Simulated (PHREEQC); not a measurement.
PHREEQC input (ion-association model, phreeqc.dat):

```
SOLUTION 1
  temp 43
  units mol/kgw
  pH 7 charge
  Cl 0.2
  Sr 0.1
END
```

Output:

```
Initial solution 1.

-----------------------------Solution composition------------------------------

	Elements           Molality       Moles

	Cl                2.000e-01   2.000e-01
	Sr                1.000e-01   1.000e-01

----------------------------Description of solution----------------------------

                                       pH  =   6.684      Charge balance
                                       pe  =   4.000
    Specific Conductance (µS/cm,  43°C)  = 26186
                        Density (g/cm³)  =   1.00469
                               Volume (L)  =   1.01111
                        Activity of water  =   0.995
                 Ionic strength (mol/kgw)  =   3.000e-01
                       Mass of water (kg)  =   1.000e+00
                 Total alkalinity (eq/kg)  =  -5.571e-18
                       Temperature (°C)  =  43.00
                  Electrical balance (eq)  =  -2.756e-12
 Percent error, 100*(Cat-|An|)/(Cat+|An|)  =  -0.00
                               Iterations  =   4
                                  Total H  = 1.110124e+02
                                  Total O  = 5.550622e+01

----------------------------Distribution of species----------------------------

                                               Log       Log       Log    mole V
   Species          Molality    Activity  Molality  Activity     Gamma  cm³/mol

   H+              2.664e-07   2.070e-07    -6.574    -6.684    -0.110      0.00
   OH-             2.566e-07   1.709e-07    -6.591    -6.767    -0.177     -2.87
   H2O             5.551e+01   9.949e-01     1.744    -0.002     0.000     18.18
Cl            2.000e-01
   Cl-             2.000e-01   1.355e-01    -0.699    -0.868    -0.169     18.83
H(0)          4.780e-25
   H2              2.390e-25   2.561e-25   -24.622   -24.592     0.030     28.59
O(0)          3.533e-38
   O2              1.766e-38   1.893e-38   -37.753   -37.723     0.030     31.57
Sr            1.000e-01
   Sr+2            1.000e-01   2.789e-02    -1.000    -1.554    -0.554    -17.06
   SrOH+           9.744e-09   6.877e-09    -8.011    -8.163    -0.151     (0)

------------------------------Saturation indices-------------------------------

  Phase               SI** log IAP   log K(316 K,   1 atm)

  H2(g)           -21.46    -24.59   -3.13  H2
  H2O(g)           -1.07     -0.00    1.07  H2O
  O2(g)           -34.72    -37.72   -3.00  O2

**For a gas, SI = log10(fugacity). Fugacity = pressure * phi / 1 atm.
  For ideal gases, phi = 1.
```

Precipitation was switched off in this run. Away from 25 °C the constants follow the database's enthalpies or fits; those with neither stay at their 25 °C values. Rows of some solids may be left out of the saturation table. The pe isn't typed and stays at its default of 4, so the indices of metals, sulfur and redox gases mean little. Solids whose constants lack an enthalpy keep their 25 °C log K in the table.
